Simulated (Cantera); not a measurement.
A closed system holds: 1 mol c-C4F8, 0.15 mol H2, at 2750 K and 82.5 Torr.

Method: chemical equilibrium by Gibbs-energy minimisation in Cantera with the NASA 1993 tables (ideal gas, pure condensed phases). The feed counts by its element totals alone. The tables' values for C2F4 are old estimates; treat these amounts as uncertain. Gases not in the tables: C2F6 and larger saturated fluorocarbons. The numbers say what is thermodynamically allowed, not how fast it happens.

| species | before | after |
|---|---|---|
| CF2 | 0.455 | 0.479 |
| CF4 | 0.0240 | 0.242 |
| F | 0.423 | 0.144 |
| HF | 0.0581 | 0.0856 |
| CF3 | 0.0120 | 0.0391 |
| CF | 0.0277 | 0.00943 |
| C2F4 | 1.33e-5 | 0.000134 |
| C2 | 1.48e-5 | 1.63e-6 |
| C | 3.43e-5 | 3.78e-6 |
| C3 | 0.000153 | 1.69e-5 |
| H | 2.21e-5 | 1.05e-5 |
| C2F2 | 0.000118 | 0.000124 |
| C(graphite), mol | 1.32 | 1.30 |
Gas species are given as mole fractions.

**Question.** Which change was made?
(A) pressure from 82.5 Torr to 750 Torr
(B) temperature from 2750 K to 1823 K
(C) H2 from 0.15 to 11 mol
(D) H2 from 0.15 to 0.23 mol

**Answer.** A, pressure from 82.5 Torr to 750 Torr
